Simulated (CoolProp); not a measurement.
Vapour-liquid equilibrium of R125 (1) + CF3OCH3 (HFE-143m) (2) at -20.05 °C; x and y are mole fractions of (1).

Values from CoolProp's multi-fluid Helmholtz-energy mixture model, Lemmon 2005 and Akasaka 2012; pair parameters Bell 2016.

### Question
Give the bubble pressure and the first vapour's composition at x = 0.05, 0.65, 0.95. Is there an azeotrope?

### Answer
x = 0.05: 0.1274 MPa, y = 0.117; x = 0.65: 0.2560 MPa, y = 0.832; x = 0.95: 0.3250 MPa, y = 0.980. No azeotrope shows between x = 0.05 and 0.95.

Pair parameters are fitted to limited data, so mixtures are less certain than the pure fluids.
